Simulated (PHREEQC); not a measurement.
Buffer: speciation

Consider water at 20 °C with 0.12 mol KHCO3 and 0.067 mol NaOH per kg of water. Closed to the air; pH follows from the charge balance.

Computed with PHREEQC (ion-association model, wateq4f.dat).

### Question
Give the saturation index SI = log(IAP/K) of Natron (Na2CO3:10H2O), Nahcolite (NaHCO3), before anything precipitates. Which could form?

### Answer
Natron -3.11; Nahcolite -2.22. All of them are undersaturated. (pH 10.00.)

A positive SI says that a solid can form, not how fast.
